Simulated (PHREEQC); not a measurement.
PHREEQC input (ion-association model, wateq4f.dat):

```
SOLUTION 1
  temp 19
  units mol/kgw
  pH 7 charge
  S(6) 0.18
  Na 0.36
  Cl 0.82
  Fe(2) 0.16
  Mg 0.25
  C(4) 1 CO2(g) -3.4
END
```

Output (species under 1e-10 mol/kgw left out):

```
Initial solution 1.

-----------------------------Solution composition------------------------------

	Elements           Molality       Moles

	C(4)              2.094e-05   2.094e-05  Equilibrium with CO2(g)
	Cl                8.200e-01   8.200e-01
	Fe(2)             1.600e-01   1.600e-01
	Mg                2.500e-01   2.500e-01
	Na                3.600e-01   3.600e-01
	S(6)              1.800e-01   1.800e-01

----------------------------Description of solution----------------------------

                                       pH  =   5.420      Charge balance
                                       pe  =   4.000
                        Activity of water  =   0.972
                 Ionic strength (mol/kgw)  =   1.296e+00
                       Mass of water (kg)  =   1.000e+00
                 Total alkalinity (eq/kg)  =   1.311e-12
                       Total CO2 (mol/kg)  =   2.094e-05
                       Temperature (°C)  =  19.00
                  Electrical balance (eq)  =   7.370e-11
 Percent error, 100*(Cat-|An|)/(Cat+|An|)  =   0.00
                               Iterations  =  15
                                  Total H  = 1.110125e+02
                                  Total O  = 5.622627e+01

----------------------------Distribution of species----------------------------

                                               Log       Log       Log    mole V
   Species          Molality    Activity  Molality  Activity     Gamma  cm³/mol

   H+              5.150e-06   3.800e-06    -5.288    -5.420    -0.132      0.00
   OH-             2.847e-09   1.603e-09    -8.546    -8.795    -0.249     (0)
   H2O             5.551e+01   9.723e-01     1.744    -0.012     0.000     18.04
C(4)          2.094e-05
   CO2             1.192e-05   1.607e-05    -4.924    -4.794     0.130     (0)
   FeHCO3+         4.396e-06   3.720e-06    -5.357    -5.429    -0.072     (0)
   HCO3-           2.606e-06   1.680e-06    -5.584    -5.775    -0.191     (0)
   MgHCO3+         1.831e-06   1.077e-06    -5.737    -5.968    -0.231     (0)
   NaHCO3          1.768e-07   2.382e-07    -6.753    -6.623     0.130     (0)
   FeCO3           7.170e-09   9.664e-09    -8.144    -8.015     0.130     (0)
   MgCO3           6.583e-10   8.872e-10    -9.182    -9.052     0.130     (0)
   CO3-2           1.054e-10   1.819e-11    -9.977   -10.740    -0.763     (0)
Cl            8.200e-01
   Cl-             7.972e-01   4.695e-01    -0.098    -0.328    -0.230     (0)
   FeCl+           2.279e-02   1.436e-02    -1.642    -1.843    -0.201     (0)
Fe(2)         1.600e-01
   Fe+2            1.137e-01   2.215e-02    -0.944    -1.655    -0.710     (0)
   FeSO4           2.354e-02   3.172e-02    -1.628    -1.499     0.130     (0)
   FeCl+           2.279e-02   1.436e-02    -1.642    -1.843    -0.201     (0)
   FeHCO3+         4.396e-06   3.720e-06    -5.357    -5.429    -0.072     (0)
   FeOH+           1.800e-06   1.134e-06    -5.745    -5.945    -0.201     (0)
   FeHSO4+         9.218e-07   7.801e-07    -6.035    -6.108    -0.072     (0)
   FeCO3           7.170e-09   9.664e-09    -8.144    -8.015     0.130     (0)
Mg            2.500e-01
   Mg+2            1.750e-01   5.605e-02    -0.757    -1.251    -0.494     (0)
   MgSO4           7.501e-02   1.011e-01    -1.125    -0.995     0.130     (0)
   MgHCO3+         1.831e-06   1.077e-06    -5.737    -5.968    -0.231     (0)
   MgOH+           4.409e-08   2.995e-08    -7.356    -7.524    -0.168     (0)
   MgCO3           6.583e-10   8.872e-10    -9.182    -9.052     0.130     (0)
Na            3.600e-01
   Na+             3.430e-01   2.522e-01    -0.465    -0.598    -0.134     (0)
   NaSO4-          1.700e-02   1.095e-02    -1.770    -1.960    -0.191     (0)
   NaHCO3          1.768e-07   2.382e-07    -6.753    -6.623     0.130     (0)
S(6)          1.800e-01
   MgSO4           7.501e-02   1.011e-01    -1.125    -0.995     0.130     (0)
   SO4-2           6.445e-02   9.008e-03    -1.191    -2.045    -0.855     (0)
   FeSO4           2.354e-02   3.172e-02    -1.628    -1.499     0.130     (0)
   NaSO4-          1.700e-02   1.095e-02    -1.770    -1.960    -0.191     (0)
   HSO4-           4.802e-06   2.929e-06    -5.319    -5.533    -0.215     (0)
   FeHSO4+         9.218e-07   7.801e-07    -6.035    -6.108    -0.072     (0)

------------------------------Saturation indices-------------------------------

  Phase               SI** log IAP   log K(292 K,   1 atm)

  Brucite          -7.68      9.56   17.25  Mg(OH)2
  CO2(g)           -3.40     -4.79   -1.39  CO2
  Epsomite         -1.20     -3.38   -2.18  MgSO4:7H2O
  H2(g)           -18.84    -21.96   -3.12  H2
  H2O(g)           -1.68     -0.01    1.67  H2O
  Halite           -2.49     -0.93    1.57  NaCl
  Magnesite        -4.06    -11.99   -7.94  MgCO3
  Melanterite      -1.50     -3.79   -2.28  FeSO4:7H2O
  Mirabilite       -1.96     -3.36   -1.40  Na2SO4:10H2O
  Nahcolite        -5.77     -6.37   -0.60  NaHCO3
  Natron          -10.51    -12.06   -1.55  Na2CO3:10H2O
  O2(g)           -47.61    -50.45   -2.85  O2
  Siderite         -1.54    -12.39  -10.85  FeCO3
  Siderite(d)(3)   -1.94    -12.39  -10.45  FeCO3
  Thenardite       -3.07     -3.24   -0.17  Na2SO4
  Thermonatrite   -12.12    -11.95    0.17  Na2CO3:H2O
  Trona           -17.81    -18.33   -0.52  NaHCO3:Na2CO3:2H2O

**For a gas, SI = log10(fugacity). Fugacity = pressure * phi / 1 atm.
  For ideal gases, phi = 1.
```

No solid was allowed to form. Ionic strength above about 0.7 mol/kgw puts this run outside the model's range. Rows of some solids may be left out of the saturation table. The pe isn't typed and stays at its default of 4, so the indices of metals, sulfur and redox gases mean little.
